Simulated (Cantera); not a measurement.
An isothermal, constant-pressure homogeneous reactor starts with 0.836 % CH₂O, 0.797 % O₂, 98.4 % N₂, at 948 K and 1580 Torr.

Cantera simulation using GRI-Mech 3.0 (53 species, 325 reactions); the numbers are that mechanism's predictions, not measurements. Below about 1000 K GRI-Mech 3.0 lacks low-temperature oxidation paths.

One state of this run: x CH₂O = 3.87e-11; x O₂ = 0.00253; x HCN = <1e-12; x C₂H₆ = <1e-12; x HCO = 1.03e-11; x H₂O₂ = 9.00e-7; x C₂H₄ = <1e-12. x: mole fraction; the columns are a selection and need not sum to one.

Task: Which value of t (s) does it belong to?
A) 0.0807
B) 7.00
C) 2.29
D) 0.00867

Result: C, 2.29
